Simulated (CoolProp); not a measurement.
Saturation properties of CF3OCH3 (HFE-143m) (Tc = 377.9 K, pc = 3.645 MPa, ω = 0.289).

The numbers come from the reference Helmholtz-energy equation of state, Akasaka 2012 in CoolProp.

| T (K) | p (MPa) | liquid density (kg/m³) | vapour density (kg/m³) | enthalpy of vaporisation (kJ/kg) | liquid cp (kJ/(kg K)) |
|---|---|---|---|---|---|
| 294 | … | 1106 | 24.26 | 181.5 | 1.459 |
| 300 | 0.6060 | … | 28.98 | 176.3 | 1.482 |
| 306 | 0.7180 | 1065 | … | 170.8 | 1.507 |
| 312.1 | 0.8470 | 1043 | 40.87 | … | 1.537 |
| 318.1 | 0.9901 | 1020 | 48.20 | … | 1.571 |
| 324.2 | 1.153 | 996.1 | 56.86 | 152.1 | 1.611 |
| 330.2 | 1.333 | 970.7 | 66.79 | 145.1 | 1.659 |
| 336.2 | 1.532 | 943.4 | … | 137.5 | 1.718 |
| 342.3 | 1.757 | 913.3 | 92.41 | 129.1 | 1.795 |

### Question
Some entries are withheld; supply them.

### Answer

- 294, p (MPa): 0.5077
- 300, liquid density (kg/m³): 1086
- 306, vapour density (kg/m³): 34.44
- 312.1, enthalpy of vaporisation (kJ/kg): 164.9
- 318.1, enthalpy of vaporisation (kJ/kg): 158.8
- 336.2, vapour density (kg/m³): 78.42

It boils at 249.6 K under 1 atm.
